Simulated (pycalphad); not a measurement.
All values are pycalphad results on the COST 507 light-alloy database (1999) (1 atm), not direct measurements. The database dates from 1999; later assessments differ in places, in temperatures and in the compounds included.

Question: Which phases does Mg-22 at.% Y hold at 567 K, with what compositions and amounts?

Answer: MG24Y5 with 17.1 at.% Y and MG2Y with 33.3 at.% Y. The lever rule gives (22 − 17.1)/(33.3 − 17.1) = 0.30 of MG2Y and 0.70 of MG24Y5.

Question: Which phases does Mg-44 at.% Y hold at 1195 K, with what compositions and amounts?

Answer: LIQUID with 40.9 at.% Y and MGY_GAMMA with 49.0 at.% Y. The lever rule gives (44 − 40.9)/(49.0 − 40.9) = 0.38 of MGY_GAMMA and 0.62 of LIQUID.

Question: Which phases does Mg-36 at.% Y hold at 632 K, with what compositions and amounts?

Answer: MG2Y with 33.3 at.% Y and MGY_GAMMA with 49.6 at.% Y. The lever rule gives (36 − 33.3)/(49.6 − 33.3) = 0.16 of MGY_GAMMA and 0.84 of MG2Y.

Question: Which phases does Mg-71 at.% Y hold at 870 K, with what compositions and amounts?

Answer: MGY_GAMMA with 50.0 at.% Y and HCP_A3 with 91.9 at.% Y. The lever rule gives (71 − 50.0)/(91.9 − 50.0) = 0.50 of HCP_A3 and 0.50 of MGY_GAMMA.

Database names, with the compositions (at.%) that they take in these runs: MGY_GAMMA: Mg 50-53 Y 47-50; MG2Y: Mg 67 Y 33; MG24Y5: Mg 83-86 Y 14-17. HCP_A3 is hcp.
